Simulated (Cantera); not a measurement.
Stirred combustor or abatement burner

A perfectly stirred reactor is fed with C2H4 : O2 : N2 = 1 : 3.95 : 14.8 (molar parts), equivalence ratio 0.76, at 910000 Pa; it is adiabatic with a 575 K inlet, and is followed from long to short residence time, starting on the burning branch (τ in s: 0.46, 0.12, 0.032, 0.0084, 0.0022, 0.00058, 0.00015, 4e-05, 1e-05).

Computed with Cantera and GRI-Mech 3.0 (53 species, 325 reactions). GRI-Mech 3.0 was tuned for natural gas; its chemistry of ethylene as a main component is partial and can be far from experiment.

```tsv
τ (s)	T (K)	x C2H4	x O2	x OH	x NO2	x CO
0.46	2302	4.95e-8	0.0449	0.00289	1.02e-5	0.00185
0.12	2304	1.86e-7	0.0455	0.00293	8.50e-6	0.00188
0.032	2307	6.74e-7	0.0465	0.00302	5.56e-6	0.00198
0.0084	2308	2.41e-6	0.0475	0.00318	2.80e-6	0.00227
0.0022	2300	8.00e-6	0.0484	0.00356	1.36e-6	0.00320
0.00058	2274	2.28e-5	0.0496	0.00441	7.91e-7	0.00571
0.00015	2215	5.89e-5	0.0522	0.00568	4.45e-7	0.0111
4.0e-5	2114	0.000156	0.0571	0.00668	2.15e-7	0.0205
1.0e-5	1927	0.000629	0.0693	0.00587	7.70e-8	0.0389
```
x: mole fraction; the columns are a selection and need not sum to one.
